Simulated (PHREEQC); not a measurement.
Part of a PHREEQC output (ion-association model, wateq4f.dat) (species under 1e-09 mol/kgw left out):

```
Initial solution 1.

-----------------------------Solution composition------------------------------

	Elements           Molality       Moles

	C(4)              1.000e-03   1.000e-03
	Cs                3.700e-02   3.700e-02
	Na                2.000e-03   2.000e-03
	Si                6.300e-06   6.300e-06

----------------------------Description of solution----------------------------

                                       pH  =  10.888      Charge balance
                                       pe  =   4.000
                        Activity of water  =   0.999
                 Ionic strength (mol/kgw)  =   3.958e-02
                       Mass of water (kg)  =   1.000e+00
                 Total alkalinity (eq/kg)  =   3.900e-02
                       Total CO2 (mol/kg)  =   1.000e-03
                       Temperature (°C)  =  91.00
                  Electrical balance (eq)  =  -1.110e-16
 Percent error, 100*(Cat-|An|)/(Cat+|An|)  =  -0.00
                               Iterations  =   9
                                  Total H  = 1.110496e+02
                                  Total O  = 5.554631e+01

----------------------------Distribution of species----------------------------

                                               Log       Log       Log    mole V
   Species          Molality    Activity  Molality  Activity     Gamma  cm³/mol

   OH-             3.707e-02   2.983e-02    -1.431    -1.525    -0.094     (0)
   H2O             5.551e+01   9.987e-01     1.744    -0.001     0.000     18.68
C(4)          1.000e-03
   CO3-2           7.505e-04   3.416e-04    -3.125    -3.466    -0.342     (0)
   NaCO3-          1.758e-04   1.444e-04    -3.755    -3.841    -0.085     (0)
   HCO3-           7.366e-05   6.051e-05    -4.133    -4.218    -0.085     (0)
   NaHCO3          5.013e-08   5.058e-08    -7.300    -7.296     0.004     (0)
   CO2             1.873e-09   1.890e-09    -8.727    -8.723     0.004     (0)
Cs            3.700e-02
   Cs+             3.700e-02   3.005e-02    -1.432    -1.522    -0.090     (0)
Na            2.000e-03
   Na+             1.824e-03   1.487e-03    -2.739    -2.828    -0.089     (0)
   NaCO3-          1.758e-04   1.444e-04    -3.755    -3.841    -0.085     (0)
   NaHCO3          5.013e-08   5.058e-08    -7.300    -7.296     0.004     (0)
O(0)          4.743e-09
   O2              2.371e-09   2.393e-09    -8.625    -8.621     0.004     (0)
Si            6.300e-06
   H3SiO4-         5.306e-06   4.295e-06    -5.275    -5.367    -0.092     (0)
   H2SiO4-2        9.148e-07   4.164e-07    -6.039    -6.380    -0.342     (0)
   H4SiO4          7.875e-08   7.947e-08    -7.104    -7.100     0.004     (0)

------------------------------Saturation indices-------------------------------

  Phase               SI** log IAP   log K(364 K,   1 atm)

  Chalcedony       -4.17     -7.10   -2.92  SiO2
  CO2(g)           -6.78     -8.72   -1.95  CO2
  Cristobalite     -4.24     -7.10   -2.86  SiO2
  H2(g)           -29.78    -33.16   -3.38  H2
  H2O(g)           -0.11     -0.00    0.11  H2O
  Nahcolite        -6.99     -7.05   -0.05  NaHCO3
  Natron           -9.91     -9.13    0.78  Na2CO3:10H2O
  O2(g)            -5.51     -8.62   -3.11  O2
  Quartz           -3.91     -7.10   -3.18  SiO2
  Silicagel        -4.67     -7.10   -2.43  SiO2
  SiO2(a)          -4.83     -7.10   -2.27  SiO2
  Thermonatrite    -8.88     -9.12   -0.25  Na2CO3:H2O
  Trona           -12.98    -16.17   -3.19  NaHCO3:Na2CO3:2H2O

**For a gas, SI = log10(fugacity). Fugacity = pressure * phi / 1 atm.
  For ideal gases, phi = 1.
```

Problem. What share of the Si does its main species hold, and what mean charge does dissolved Si carry?

Solution. H3SiO4- holds 84 % of the Si; over all its species the charge per Si is -1.13.

Precipitation was switched off in this run. Away from 25 °C the constants follow the database's enthalpies or fits; those with neither stay at their 25 °C values. Rows of some solids may be left out of the saturation table. The pe isn't typed and stays at its default of 4, so the indices of metals, sulfur and redox gases mean little. Solids whose constants lack an enthalpy keep their 25 °C log K in the table.
